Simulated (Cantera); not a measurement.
A closed system holds: 1 mol SiC, a varied amount of CO₂, 71 mol N₂, equilibrated at 19.0 mbar.

These are equilibrium values from Cantera (NASA tables, ideal gas, pure condensed phases), not measurements of a reactor. Candidate condensed phases: C, Si, SiC, SiO₂, Si₂N₂O, Si₃N₄; 34 gas species. N₂ is the only nitrogen source here; it is nearly inert below about 1500 K, so the nitride shown seldom forms there in practice. Mutual solubility and eutectic melting of coexisting phases are not modelled. The numbers say what is thermodynamically allowed, not how fast it happens.

Q: What condenses at these points (T in K, n(CO₂) in mol): (1623, 0.12); (1023, 0.094); (1398, 0.45); (1173, 0.23); (1473, 0.23); (1023, 0.29)?

A: 
```tsv
T (K)	n(CO₂) in mol	condensed phases	Si condensed (%)
1623	0.12	SiC + Si₂N₂O	98.1
1023	0.094	C + Si₂N₂O + Si₃N₄	100.0
1398	0.45	C + Si₂N₂O	100.0
1173	0.23	C + Si₂N₂O + Si₃N₄	100.0
1473	0.23	C + SiC + Si₂N₂O	100.0
1023	0.29	C + Si₂N₂O	100.0
```
